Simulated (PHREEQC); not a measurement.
PHREEQC input (ion-association model, phreeqc.dat):

```
SOLUTION 1
  temp 20
  units mmol/kgw
  pH 7 charge
  Cl 10.9
  Cd 4.1
  K 2.7
  N(5) 0.24
END
```

Output:

```
Initial solution 1.

-----------------------------Solution composition------------------------------

	Elements           Molality       Moles

	Cd                4.100e-03   4.100e-03
	Cl                1.090e-02   1.090e-02
	K                 2.700e-03   2.700e-03
	N(5)              2.400e-04   2.400e-04

----------------------------Description of solution----------------------------

                                       pH  =   3.662      Charge balance
                                       pe  =   4.000
    Specific Conductance (µS/cm,  20°C)  = 1046
                        Density (g/cm³)  =   0.99901
                               Volume (L)  =   1.00196
                        Activity of water  =   1.000
                 Ionic strength (mol/kgw)  =   1.219e-02
                       Mass of water (kg)  =   1.000e+00
                 Total alkalinity (eq/kg)  =  -2.400e-04
                       Temperature (°C)  =  20.00
                  Electrical balance (eq)  =   7.225e-12
 Percent error, 100*(Cat-|An|)/(Cat+|An|)  =   0.00
                               Iterations  =   7
                                  Total H  = 1.110127e+02
                                  Total O  = 5.550694e+01

----------------------------Distribution of species----------------------------

                                               Log       Log       Log    mole V
   Species          Molality    Activity  Molality  Activity     Gamma  cm³/mol

   H+              2.400e-04   2.178e-04    -3.620    -3.662    -0.042      0.00
   OH-             3.522e-11   3.142e-11   -10.453   -10.503    -0.050     -4.25
   H2O             5.551e+01   9.997e-01     1.744    -0.000     0.000     18.05
Cd            4.100e-03
   Cd+2            2.597e-03   1.662e-03    -2.586    -2.779    -0.194    -18.78
   CdCl+           1.457e-03   1.304e-03    -2.836    -2.885    -0.048      4.58
   CdCl2           4.442e-05   4.455e-05    -4.352    -4.351     0.001     23.14
   CdNO3+          1.153e-06   1.031e-06    -5.938    -5.987    -0.048     17.74
   CdCl3-          2.431e-07   2.174e-07    -6.614    -6.663    -0.048     73.23
   CdOHCl          2.211e-09   2.217e-09    -8.655    -8.654     0.001     (0)
   CdOH+           4.866e-10   4.352e-10    -9.313    -9.361    -0.048     (0)
   Cd2OH+3         1.030e-11   3.775e-12   -10.987   -11.423    -0.436     (0)
   Cd(OH)2         1.560e-16   1.564e-16   -15.807   -15.806     0.001     (0)
   Cd(OH)3-        9.005e-26   8.055e-26   -25.046   -25.094    -0.048     (0)
   Cd(OH)4-2       5.147e-36   3.295e-36   -35.288   -35.482    -0.194     (0)
Cl            1.090e-02
   Cl-             9.353e-03   8.352e-03    -2.029    -2.078    -0.049     17.98
   CdCl+           1.457e-03   1.304e-03    -2.836    -2.885    -0.048      4.58
   CdCl2           4.442e-05   4.455e-05    -4.352    -4.351     0.001     23.14
   CdCl3-          2.431e-07   2.174e-07    -6.614    -6.663    -0.048     73.23
   CdOHCl          2.211e-09   2.217e-09    -8.655    -8.654     0.001     (0)
H(0)          7.047e-19
   H2              3.523e-19   3.533e-19   -18.453   -18.452     0.001     28.61
K             2.700e-03
   K+              2.700e-03   2.410e-03    -2.569    -2.618    -0.049      8.90
N(5)          2.400e-04
   NO3-            2.388e-04   2.127e-04    -3.622    -3.672    -0.050     29.05
   CdNO3+          1.153e-06   1.031e-06    -5.938    -5.987    -0.048     17.74
O(0)          0.000e+00
   O2              0.000e+00   0.000e+00   -57.119   -57.118     0.001     29.98

------------------------------Saturation indices-------------------------------

  Phase               SI** log IAP   log K(293 K,   1 atm)

  Cd(OH)2          -9.11      4.54   13.65  Cd(OH)2
  H2(g)           -15.36    -18.45   -3.09  H2
  H2O(g)           -1.63     -0.00    1.63  H2O
  O2(g)           -54.26    -57.12   -2.85  O2
  Sylvite          -5.57     -4.70    0.87  KCl

**For a gas, SI = log10(fugacity). Fugacity = pressure * phi / 1 atm.
  For ideal gases, phi = 1.
```

This is a speciation only: nothing precipitates in the calculation. Rows of some solids may be left out of the saturation table. The pe isn't typed and stays at its default of 4, so the indices of metals, sulfur and redox gases mean little. The printed conductance leaves out ions that have no diffusion coefficient in the database.
